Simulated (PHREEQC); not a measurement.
PHREEQC input (ion-association model, wateq4f.dat):

```
SOLUTION_SPECIES
  PO4-3 + 3H+ = H3PO4  # constants of phreeqc.dat
    -log_k 21.721
    -delta_h -10.1 kJ
SOLUTION 1
  temp 25
  units mol/kgw
  pH 7 charge
  F 0.0533
  N(-3) 0.0053
  P 0.00018
END
```

Output (species under 1e-08 mol/kgw left out):

```
Initial solution 1.

-----------------------------Solution composition------------------------------

	Elements           Molality       Moles

	F                 5.330e-02   5.330e-02
	N(-3)             5.300e-03   5.300e-03
	P                 1.800e-04   1.800e-04

----------------------------Description of solution----------------------------

                                       pH  =   2.464      Charge balance
                                       pe  =   4.000
                        Activity of water  =   0.999
                 Ionic strength (mol/kgw)  =   9.046e-03
                       Mass of water (kg)  =   1.000e+00
                 Total alkalinity (eq/kg)  =  -4.818e-02
                       Temperature (°C)  =  25.00
                  Electrical balance (eq)  =   4.108e-11
 Percent error, 100*(Cat-|An|)/(Cat+|An|)  =   0.00
                               Iterations  =   8
                                  Total H  = 1.110822e+02
                                  Total O  = 5.550694e+01

----------------------------Distribution of species----------------------------

                                               Log       Log       Log    mole V
   Species          Molality    Activity  Molality  Activity     Gamma  cm³/mol

   H+              3.746e-03   3.434e-03    -2.426    -2.464    -0.038      0.00
   H2O             5.551e+01   9.990e-01     1.744    -0.000     0.000     18.07
F             5.330e-02
   HF              3.637e-02   3.645e-02    -1.439    -1.438     0.001     (0)
   F-              7.828e-03   7.078e-03    -2.106    -2.150    -0.044     (0)
   H2F2            3.455e-03   3.462e-03    -2.462    -2.461     0.001     (0)
   HF2-            1.095e-03   9.899e-04    -2.961    -3.004    -0.044     (0)
N(-3)         5.300e-03
   NH4+            5.300e-03   4.801e-03    -2.276    -2.319    -0.043     (0)
P             1.800e-04
   H2PO4-          1.234e-04   1.122e-04    -3.909    -3.950    -0.042     (0)
   H3PO4           5.658e-05   5.670e-05    -4.247    -4.246     0.001     (0)

------------------------------Saturation indices-------------------------------

  Phase               SI** log IAP   log K(298 K,   1 atm)

  H2(g)           -12.93    -16.08   -3.15  H2
  H2O(g)           -1.51     -0.00    1.51  H2O
  NH3(g)          -10.87     -9.10    1.77  NH3
  O2(g)           -57.33    -60.22   -2.89  O2

**For a gas, SI = log10(fugacity). Fugacity = pressure * phi / 1 atm.
  For ideal gases, phi = 1.
```

No solid was allowed to form. wateq4f.dat counts part of the HF as a dimer, H2F2, which phreeqc.dat doesn't know; its constant is uncertain. H3PO4, which wateq4f.dat lacks, is added to it with the constant of phreeqc.dat. Rows of some solids may be left out of the saturation table. The pe isn't typed and stays at its default of 4, so the indices of metals, sulfur and redox gases mean little.
